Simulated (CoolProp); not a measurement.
The fluid at 298.15 K and 3 MPa flows at 0.097 m/s in a round tube of 1 mm bore and 1.5 µm roughness, fully developed (64/Re and Nu = 3.66 if laminar; Colebrook and Gnielinski if turbulent). The same conditions are run with several fluids, on thermodynamics alone (safety and materials aside).

The numbers come from the reference Helmholtz-energy equation of state of each fluid (R407C: Lemmon 2003; R134a: Tillner-Roth 1994; p-xylene: Zhou 2012; ammonia: Gao 2020; R1234yf: Lemmon 2022) in CoolProp. Blends and air are pseudo-pure fits.

### Question
Rank R407C, R134a, p-xylene, ammonia, R1234yf by Reynolds number, highest first.

### Answer
R407C (709), R1234yf (696), R134a (582), ammonia (440), p-xylene (134)

```tsv
fluid	Darcy friction factor	pressure drop (Pa/m)	heat-transfer coefficient (W/(m² K))	mass flow (kg/h)
R407C	0.0903	489	314	0.316
R134a	0.110	631	304	0.335
p-xylene	0.477	1930	467	0.236
ammonia	0.146	414	1790	0.166
R1234yf	0.0919	479	239	0.304
```

Transport values come from each fluid's own correlations; those of R134a, R1234yf are estimates that may be off by 10 % or more.
